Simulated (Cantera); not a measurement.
Mixture: C₂H₄ : O₂ : N₂ = 1 : 2.73 : 10.3 (molar parts), equivalence ratio 1.1, at 3.65 atm, adiabatic and at constant pressure. Ignition delay is the time to a rise of 400 K.

Computed with Cantera and GRI-Mech 3.0 (53 species, 325 reactions). GRI-Mech 3.0 was tuned for natural gas; its chemistry of ethylene as a main component is partial and can be far from experiment.

Question: What does this change do: C2H4 1 to 2.5 parts?

Answer: 
```json
[
 {"quantity": "delay at 1148 K", "before": "2.82 ms", "after": "3.46 ms"},
 {"quantity": "delay at 1223 K", "before": "0.387 ms", "after": "0.436 ms"},
 {"quantity": "delay at 1298 K", "before": "73.8 µs", "after": "82.6 µs"},
 {"quantity": "delay at 1373 K", "before": "26.0 µs", "after": "25.3 µs"},
 {"quantity": "delay at 1448 K", "before": "14.1 µs", "after": "12.4 µs"},
 {"quantity": "delay at 1523 K", "before": "9.22 µs", "after": "7.72 µs"},
 {"quantity": "delay at 1598 K", "before": "6.60 µs", "after": "5.48 µs"},
 {"quantity": "apparent activation energy between 1448 and 1598 K", "before": "98 kJ/mol", "after": "100 kJ/mol"}
]
```
